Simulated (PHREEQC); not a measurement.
PHREEQC input (ion-association model, wateq4f.dat):

```
SOLUTION 1
  temp 47
  units mol/kgw
  pH 7 charge
  N(5) 0.0052
  Pb 0.0026
  Si 5.3e-06
  S(6) 0.0147
  Al 0.0098
  Cl 0.0058
  Cu(2) 0.0029
END
```

Output:

```
Initial solution 1.

-----------------------------Solution composition------------------------------

	Elements           Molality       Moles

	Al                9.800e-03   9.800e-03
	Cl                5.800e-03   5.800e-03
	Cu(2)             2.900e-03   2.900e-03
	N(5)              5.200e-03   5.200e-03
	Pb                2.600e-03   2.600e-03
	S(6)              1.470e-02   1.470e-02
	Si                5.300e-06   5.300e-06

----------------------------Description of solution----------------------------

                                       pH  =   3.735      Charge balance
                                       pe  =   4.000
                        Activity of water  =   0.999
                 Ionic strength (mol/kgw)  =   3.675e-02
                       Mass of water (kg)  =   1.000e+00
                 Total alkalinity (eq/kg)  =  -8.293e-15
                       Temperature (°C)  =  47.00
                  Electrical balance (eq)  =  -2.001e-14
 Percent error, 100*(Cat-|An|)/(Cat+|An|)  =  -0.00
                               Iterations  =  12
                                  Total H  = 1.110131e+02
                                  Total O  = 5.558094e+01

----------------------------Distribution of species----------------------------

                                               Log       Log       Log    mole V
   Species          Molality    Activity  Molality  Activity     Gamma  cm³/mol

   H+              2.138e-04   1.842e-04    -3.670    -3.735    -0.065      0.00
   OH-             2.918e-10   2.409e-10    -9.535    -9.618    -0.083     (0)
   H2O             5.551e+01   9.995e-01     1.744    -0.000     0.000     18.21
Al            9.800e-03
   AlSO4+          6.809e-03   5.674e-03    -2.167    -2.246    -0.079     (0)
   Al+3            2.138e-03   5.586e-04    -2.670    -3.253    -0.583     (0)
   Al(SO4)2-       5.832e-04   4.860e-04    -3.234    -3.313    -0.079     (0)
   AlOH+2          2.378e-04   1.183e-04    -3.624    -3.927    -0.303     (0)
   Al(OH)2+        3.231e-05   2.714e-05    -4.491    -4.566    -0.076     (0)
   AlHSO4+2        2.485e-07   1.194e-07    -6.605    -6.923    -0.318     (0)
   Al(OH)3         8.650e-08   8.724e-08    -7.063    -7.059     0.004     (0)
   Al(OH)4-        1.637e-09   1.364e-09    -8.786    -8.865    -0.079     (0)
Cl            5.800e-03
   Cl-             5.513e-03   4.557e-03    -2.259    -2.341    -0.083     (0)
   PbCl+           2.395e-04   1.994e-04    -3.621    -3.700    -0.080     (0)
   CuCl+           4.521e-05   3.750e-05    -4.345    -4.426    -0.081     (0)
   PbCl2           9.738e-07   9.820e-07    -6.012    -6.008     0.004     (0)
   CuCl2           1.136e-07   1.145e-07    -6.945    -6.941     0.004     (0)
   PbCl3-          4.845e-09   4.033e-09    -8.315    -8.394    -0.080     (0)
   PbCl4-2         2.144e-11   1.030e-11   -10.669   -10.987    -0.318     (0)
   CuCl3-          3.209e-12   2.662e-12   -11.494   -11.575    -0.081     (0)
   CuCl4-2         1.990e-16   9.769e-17   -15.701   -16.010    -0.309     (0)
Cu(2)         2.900e-03
   Cu+2            2.211e-03   1.121e-03    -2.655    -2.950    -0.295     (0)
   CuSO4           6.440e-04   6.495e-04    -3.191    -3.187     0.004     (0)
   CuCl+           4.521e-05   3.750e-05    -4.345    -4.426    -0.081     (0)
   CuCl2           1.136e-07   1.145e-07    -6.945    -6.941     0.004     (0)
   CuOH+           7.336e-08   6.085e-08    -7.135    -7.216    -0.081     (0)
   Cu2(OH)2+2      2.579e-08   1.239e-08    -7.589    -7.907    -0.318     (0)
   Cu(OH)2         6.842e-10   6.900e-10    -9.165    -9.161     0.004     (0)
   CuCl3-          3.209e-12   2.662e-12   -11.494   -11.575    -0.081     (0)
   CuCl4-2         1.990e-16   9.769e-17   -15.701   -16.010    -0.309     (0)
   Cu(OH)3-        2.710e-19   2.256e-19   -18.567   -18.647    -0.080     (0)
   Cu(OH)4-2       5.087e-28   2.443e-28   -27.294   -27.612    -0.318     (0)
H(0)          3.883e-19
   H2              1.941e-19   1.958e-19   -18.712   -18.708     0.004     (0)
N(5)          5.200e-03
   NO3-            5.150e-03   4.230e-03    -2.288    -2.374    -0.086     (0)
   PbNO3+          4.970e-05   4.138e-05    -4.304    -4.383    -0.080     (0)
O(0)          0.000e+00
   O2              0.000e+00   0.000e+00   -48.356   -48.352     0.004     (0)
Pb            2.600e-03
   Pb+2            1.377e-03   6.614e-04    -2.861    -3.180    -0.318     (0)
   PbSO4           9.082e-04   9.159e-04    -3.042    -3.038     0.004     (0)
   PbCl+           2.395e-04   1.994e-04    -3.621    -3.700    -0.080     (0)
   PbNO3+          4.970e-05   4.138e-05    -4.304    -4.383    -0.080     (0)
   Pb(SO4)2-2      2.464e-05   1.184e-05    -4.608    -4.927    -0.318     (0)
   PbCl2           9.738e-07   9.820e-07    -6.012    -6.008     0.004     (0)
   PbOH+           8.407e-08   6.998e-08    -7.075    -7.155    -0.080     (0)
   Pb2OH+3         5.395e-09   1.036e-09    -8.268    -8.985    -0.717     (0)
   PbCl3-          4.845e-09   4.033e-09    -8.315    -8.394    -0.080     (0)
   PbCl4-2         2.144e-11   1.030e-11   -10.669   -10.987    -0.318     (0)
   Pb(OH)2         1.465e-13   1.478e-13   -12.834   -12.830     0.004     (0)
   Pb3(OH)4+2      1.489e-17   7.151e-18   -16.827   -17.146    -0.318     (0)
   Pb(OH)3-        1.106e-20   9.208e-21   -19.956   -20.036    -0.080     (0)
   Pb(OH)4-2       2.383e-28   1.145e-28   -27.623   -27.941    -0.318     (0)
S(6)          1.470e-02
   AlSO4+          6.809e-03   5.674e-03    -2.167    -2.246    -0.079     (0)
   SO4-2           5.034e-03   2.463e-03    -2.298    -2.609    -0.311     (0)
   PbSO4           9.082e-04   9.159e-04    -3.042    -3.038     0.004     (0)
   CuSO4           6.440e-04   6.495e-04    -3.191    -3.187     0.004     (0)
   Al(SO4)2-       5.832e-04   4.860e-04    -3.234    -3.313    -0.079     (0)
   HSO4-           8.890e-05   7.408e-05    -4.051    -4.130    -0.079     (0)
   Pb(SO4)2-2      2.464e-05   1.184e-05    -4.608    -4.927    -0.318     (0)
   AlHSO4+2        2.485e-07   1.194e-07    -6.605    -6.923    -0.318     (0)
Si            5.300e-06
   H4SiO4          5.300e-06   5.345e-06    -5.276    -5.272     0.004     (0)
   H3SiO4-         1.005e-11   8.337e-12   -10.998   -11.079    -0.081     (0)
   H2SiO4-2        2.177e-20   1.083e-20   -19.662   -19.965    -0.303     (0)

------------------------------Saturation indices-------------------------------

  Phase               SI** log IAP   log K(320 K,   1 atm)

  Al(OH)3(a)       -1.51      7.95    9.47  Al(OH)3
  Anglesite         1.89     -5.79   -7.68  PbSO4
  Antlerite        -4.81      3.48    8.29  Cu3(OH)4SO4
  Atacamite        -3.44      2.96    6.40  Cu2(OH)3Cl
  Basaluminite     -0.97     21.73   22.70  Al4(OH)10SO4
  Boehmite          0.79      7.95    7.16  AlOOH
  Brochantite      -7.34      8.00   15.34  Cu4(OH)6SO4
  Chalcanthite     -2.99     -5.56   -2.57  CuSO4:5H2O
  Chalcedony       -1.96     -5.27   -3.31  SiO2
  Cotunnite        -3.37     -7.86   -4.49  PbCl2
  Cristobalite     -1.96     -5.27   -3.31  SiO2
  Cu(OH)2          -3.35      4.52    7.87  Cu(OH)2
  Cu2(OH)3NO3      -5.44      2.93    8.37  Cu2(OH)3NO3
  CuOCuSO4        -10.78     -1.04    9.74  CuO:CuSO4
  CuSO4            -7.66     -5.56    2.10  CuSO4
  Diaspore          2.32      7.95    5.64  AlOOH
  Dioptase         -6.80     -0.75    6.05  CuSiO3:H2O
  Gibbsite          0.99      7.95    6.96  Al(OH)3
  H2(g)           -15.47    -18.71   -3.24  H2
  H2O(g)           -0.98     -0.00    0.98  H2O
  Halloysite       -5.13      5.36   10.49  Al2Si2O5(OH)4
  Jurbanite         1.10     -2.13   -3.23  AlOHSO4
  Kaolinite        -0.30      5.36    5.66  Al2Si2O5(OH)4
  Langite          -6.80      8.00   14.79  Cu4(OH)6SO4:H2O
  Larnakite        -0.89     -1.50   -0.60  PbO:PbSO4
  Litharge         -7.61      4.29   11.89  PbO
  Massicot         -7.77      4.29   12.06  PbO
  Melanothallite  -10.74     -7.63    3.11  CuCl2
  Minium          -40.18     28.34   68.51  Pb3O4
  O2(g)           -45.33    -48.35   -3.02  O2
  Pb(OH)2          -3.16      4.29    7.45  Pb(OH)2
  Pb2O(OH)2       -17.62      8.58   26.20  PbO:Pb(OH)2
  Pb2O3           -36.99     24.05   61.04  Pb2O3
  Pb2SiO4         -15.14      3.31   18.45  Pb2SiO4
  Pb3O2SO4         -6.56      2.79    9.35  PbSO4:2PbO
  Pb4(OH)6SO4     -14.02      7.08   21.10  Pb4(OH)6SO4
  Pb4O3SO4        -13.25      7.08   20.33  PbSO4:3PbO
  PbMetal         -15.47    -11.18    4.29  Pb
  PbO:0.3H2O       -8.69      4.29   12.98  PbO:0.33H2O
  PbSiO3           -7.84     -0.98    6.85  PbSiO3
  Plattnerite     -25.98     19.76   45.74  PbO2
  Pyrophyllite      2.03    -46.29  -48.31  Al2Si4O10(OH)2
  Quartz           -1.59     -5.27   -3.68  SiO2
  Silicagel        -2.48     -5.27   -2.79  SiO2
  SiO2(a)          -2.73     -5.27   -2.54  SiO2
  Tenorite         -2.33      4.52    6.85  CuO

**For a gas, SI = log10(fugacity). Fugacity = pressure * phi / 1 atm.
  For ideal gases, phi = 1.
```

This is a speciation only: nothing precipitates in the calculation. Saturation is exceeded, for instance for Anglesite, Boehmite (slow to form); the values hold only as long as no solid forms. Species that the database lacks are ignored. At this temperature some constants are extrapolated from 25 °C, and those without enthalpy data are left unchanged. Rows of some solids may be left out of the saturation table. The pe isn't typed and stays at its default of 4, so the indices of metals, sulfur and redox gases mean little. Solids whose constants lack an enthalpy keep their 25 °C log K in the table.
